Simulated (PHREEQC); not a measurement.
PHREEQC input (ion-association model, wateq4f.dat):

```
SOLUTION 1
  temp 70
  units mmol/kgw
  pH 7 charge
  S(-2) 12
  Na 12
  Cl 0.2
END
```

Output:

```
Initial solution 1.

-----------------------------Solution composition------------------------------

	Elements           Molality       Moles

	Cl                2.000e-04   2.000e-04
	Na                1.200e-02   1.200e-02
	S(-2)             1.200e-02   1.200e-02

----------------------------Description of solution----------------------------

                                       pH  =   8.219      Charge balance
                                       pe  =   4.000
                        Activity of water  =   1.000
                 Ionic strength (mol/kgw)  =   1.200e-02
                       Mass of water (kg)  =   1.000e+00
                 Total alkalinity (eq/kg)  =   1.180e-02
                       Temperature (°C)  =  70.00
                  Electrical balance (eq)  =  -5.549e-13
 Percent error, 100*(Cat-|An|)/(Cat+|An|)  =  -0.00
                               Iterations  =   6
                                  Total H  = 1.110247e+02
                                  Total O  = 5.550625e+01

----------------------------Distribution of species----------------------------

                                               Log       Log       Log    mole V
   Species          Molality    Activity  Molality  Activity     Gamma  cm³/mol

   OH-             2.893e-05   2.554e-05    -4.539    -4.593    -0.054     (0)
   H+              6.707e-09   6.034e-09    -8.173    -8.219    -0.046      0.00
   H2O             5.551e+01   9.996e-01     1.744    -0.000     0.000     18.43
Cl            2.000e-04
   Cl-             2.000e-04   1.766e-04    -3.699    -3.753    -0.054     (0)
H(0)          3.483e-28
   H2              1.741e-28   1.746e-28   -27.759   -27.758     0.001     (0)
Na            1.200e-02
   Na+             1.200e-02   1.064e-02    -1.921    -1.973    -0.052     (0)
O(0)          1.131e-24
   O2              5.654e-25   5.670e-25   -24.248   -24.246     0.001     (0)
S(-2)         1.200e-02
   HS-             1.176e-02   1.038e-02    -1.930    -1.984    -0.054     (0)
   H2S             2.338e-04   2.344e-04    -3.631    -3.630     0.001     (0)
   S-2             4.868e-06   3.025e-06    -5.313    -5.519    -0.207     (0)

------------------------------Saturation indices-------------------------------

  Phase               SI** log IAP   log K(343 K,   1 atm)

  H2(g)           -24.44    -27.76   -3.32  H2
  H2O(g)           -0.50     -0.00    0.50  H2O
  H2S(g)           -2.19     -3.63   -1.44  H2S
  Halite           -7.40     -5.73    1.67  NaCl
  O2(g)           -21.16    -24.25   -3.09  O2
  Sulfur           16.75      2.48  -14.27  S

**For a gas, SI = log10(fugacity). Fugacity = pressure * phi / 1 atm.
  For ideal gases, phi = 1.
```

No solid was allowed to form. Away from 25 °C the constants follow the database's enthalpies or fits; those with neither stay at their 25 °C values. The polysulfide entries of wateq4f.dat were taken out for this run. Rows of some solids may be left out of the saturation table. The pe isn't typed and stays at its default of 4, so the indices of metals, sulfur and redox gases mean little. Solids whose constants lack an enthalpy keep their 25 °C log K in the table.
